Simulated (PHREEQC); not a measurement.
Model water analysis in mg/kgw, 14 °C, pH 8.07, pe 2.6: Na 1670; K 310; Ca 177; Mg 39.5; Cl 2910; S(6) as SO4 599; Alkalinity as HCO3 5.27; Ba 2.75; Fe(2) 46; Zn 2.53; Br 1.65; B 3.71.

Cl is adjusted to close the charge balance.
Valence states are taken as typed.

Model: ion-association model, wateq4f.dat, run in PHREEQC.

Each row changes one thing in this solution. This is a speciation only: nothing precipitates in the calculation.

| case | ionic strength (mol/kgw) | SO4-2 (mol/kgw) | Ca+2 (mol/kgw) | Mg+2 (mol/kgw) | Fe+2 (mol/kgw) | NaSO4- (mol/kgw) | SI of Siderite (FeCO3) | SI of Gypsum (CaSO4:2H2O) |
|---|---|---|---|---|---|---|---|---|
| as made | 0.103 | 0.00480 | 0.00393 | 0.00144 | 0.000711 | 0.000601 | +0.42 | -0.97 |
| all concentrations times 2 at the same typed pH | 0.204 | 0.00880 | 0.00771 | 0.00282 | 0.00137 | 0.00174 | +0.85 | -0.60 |
| pH from 8.07 to 7.77 at the same alkalinity | 0.103 | 0.00480 | 0.00393 | 0.00144 | 0.000714 | 0.000601 | +0.29 | -0.97 |

Some of these states are supersaturated (in Barite, Siderite, for instance). Constants without temperature data keep their 25 °C values here.
